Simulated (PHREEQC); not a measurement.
# Metal-bearing waste water (model solution)

Solution (25 °C): 0.028 mol Al2(SO4)3, 0.3 mol NiCl2, 0.0036 mol NaHCO3 and 0.002 mol NaCl per kg of water. Closed to the air; pH follows from the charge balance.

Computed with PHREEQC (ion-association model, wateq4f.dat).

Question: Give the saturation index SI = log(IAP/K) of Al(OH)3(a) (Al(OH)3), Halite (NaCl), before anything precipitates. Which could form?

Answer: Al(OH)3(a) -0.10; Halite -4.53. All of them are undersaturated. (pH 4.50.)

Ionic strength above about 0.7 mol/kgw puts this run outside the model's range.

A positive SI says that a solid can form, not how fast.
